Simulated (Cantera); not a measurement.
A closed system holds: 1 mol Si3N4, a varied amount of CO2, 43 mol H2, equilibrated at 0.990 Pa.

These are equilibrium values from Cantera (NASA tables, ideal gas, pure condensed phases), not measurements of a reactor. Candidate condensed phases: C, C6H6, C7H8, C8H18, H2O, Si, SiC, SiO2, Si2N2O, Si3N4; 151 gas species. Mutual solubility and eutectic melting of coexisting phases are not modelled. The tables hold silica as quartz up to 1696 K and as liquid above; real silica turns to tridymite and cristobalite and melts near 1996 K. The numbers say what is thermodynamically allowed, not how fast it happens.

Stable condensed phases, one row left out:

```
T in °C \ n(CO2) in mol
          0.2  0.3 0.44 0.64 0.93  1.4    2  2.9  4.2
   1652     A    A    A    A    A    A    A    A    A
   1452     B    B    B    B    B    B    A    A    A
   1352     C    C    C    C    B    B    B    A    A
   1252     C    C    C    C    C    B    B    B    D
   1152     C    C    C    C    C    B    B    B    D
   1052     E    E    E    F    F    F    F    G    D
    952     H    H    H    F    F    F    I    I    I
    852     H    H    H    F    F    F    I    I    I
```

A: gas only; B: SiC; C: Si + SiC; D: SiO2; E: Si + SiC + Si2N2O; F: SiC + Si2N2O; G: Si2N2O; H: SiC + Si2N2O + Si3N4; I: SiO2 + Si2N2O.

Problem. Give the row for 1552 °C.

Solution. 0.2: gas only; 0.3: gas only; 0.44: gas only; 0.64: gas only; 0.93: gas only; 1.4: gas only; 2: gas only; 2.9: gas only; 4.2: gas only.
